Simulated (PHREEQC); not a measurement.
Make-up at 20 °C: 0.0355 mol/kgw FeCl3, 1.3e-05 mol/kgw H3AsO4, 0.000105 mol/kgw H2SO4 and 0.00023 mol/kgw Na2SO4. Closed to the air; pH follows from the charge balance.

Model: ion-association model, wateq4f.dat, run in PHREEQC.

Give the saturation index SI = log(IAP/K) of Goethite (FeOOH), Fe(OH)3(a) (Fe(OH)3), Scorodite (FeAsO4:2H2O), Jarosite-Na (NaFe3(SO4)2(OH)6), before anything precipitates. Which could form?

Goethite +4.25; Fe(OH)3(a) -1.46; Scorodite -2.60; Jarosite-Na -4.40. Supersaturated: Goethite. (pH 2.05.)

The database's scorodite may be far more soluble than the real mineral, and it has no iron arsenate complexes; the constant wasn't checked at its source.

A positive SI says that a solid can form, not how fast.
